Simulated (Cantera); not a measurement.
A closed system holds: 1 mol TiCl₄, 200 mol H₂, 7.9 mol N₂, equilibrated at 1825 K and 0.100 bar.

These are equilibrium values from Cantera (NASA tables, ideal gas, pure condensed phases), not measurements of a reactor. Candidate condensed phases: NH₄Cl, Ti, TiCl₂, TiCl₃, TiCl₄, TiN; 17 gas species. TiN: taken at fixed stoichiometry. Kinetics and transport are ignored.

Base state: H₂ 0.944, N₂ 0.0353, HCl 0.0190, H 0.00135, Cl 2.08e-5 (mole fractions); condensed: TiN(s).

Task: What changes in the equilibrium state with this change: pressure from 0.100 bar to 2.50 mbar?

Result: 
| species | before | after |
|---|---|---|
| H₂ | 0.944 | 0.937 |
| N₂ | 0.0353 | 0.0352 |
| HCl | 0.0190 | 0.0188 |
| H | 0.00135 | 0.00853 |
| TiCl₂ | 6.43e-6 | 4.00e-5 |
| Cl | 2.08e-5 | 0.000130 |
| TiN(s), mol | 0.998 | 0.990 |
The tables' values for TiCl₂ are old estimates; treat these amounts as uncertain.
